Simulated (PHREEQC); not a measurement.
TMAH is added in steps, without added water, to 1 kg of water holding 0.006 mol/kgw MgCl2 and 0.00085 mol/kgw ZnBr2, at 25 °C. Oxygen is held at 0.21 atm. CO2 from the air is kept out. Precipitation was switched off in this run.

Base run: PHREEQC, ion-association model, wateq4f.dat. Each further column changes one thing. The table gives ZnOH+ (mol/kgw).

```csv
TMAH added (mol),base,Debye-Hückel limiting law,metal-ligand complexes left out,all activity coefficients set to 1,Davies equation for every ion
0,7.23e-7,7.02e-7,8.17e-7,___,7.18e-7
0.0002025,5.76e-5,5.57e-5,6.11e-5,6.16e-5,5.69e-5
0.0004725,8.60e-5,8.29e-5,9.00e-5,9.33e-5,8.48e-5
0.000675,9.57e-5,9.21e-5,___,___,9.43e-5
0.0008775,9.84e-5,9.47e-5,0.000102,0.000107,9.70e-5
0.001148,9.19e-5,8.85e-5,___,9.96e-5,9.06e-5
0.00135,7.85e-5,7.58e-5,___,8.46e-5,7.74e-5
0.001553,5.52e-5,5.36e-5,5.85e-5,5.86e-5,5.45e-5
0.001822,1.57e-5,1.54e-5,1.62e-5,1.60e-5,1.55e-5
0.002025,6.95e-6,6.84e-6,7.01e-6,___,6.86e-6
0.002227,4.24e-6,4.17e-6,___,4.34e-6,4.19e-6
0.002498,2.70e-6,2.65e-6,2.71e-6,2.77e-6,2.67e-6
0.0027,2.09e-6,2.05e-6,2.09e-6,2.14e-6,2.06e-6
```

Task: Fill in the missing entries.

Result: 
- 0, all activity coefficients set to 1: 7.97e-7
- 0.000675, metal-ligand complexes left out: 9.97e-5
- 0.000675, all activity coefficients set to 1: 0.000104
- 0.001148, metal-ligand complexes left out: 9.59e-5
- 0.00135, metal-ligand complexes left out: 8.23e-5
- 0.002025, all activity coefficients set to 1: 7.09e-6
- 0.002227, metal-ligand complexes left out: 4.26e-6

In at least one series the solution becomes supersaturated in solids that the run did not let form, among them Brucite, Zn(OH)2-a, Zn5(OH)8Cl2. (CH3)4N+ isn't in the database: it is added as a free cation with an ion size of 4 Å.
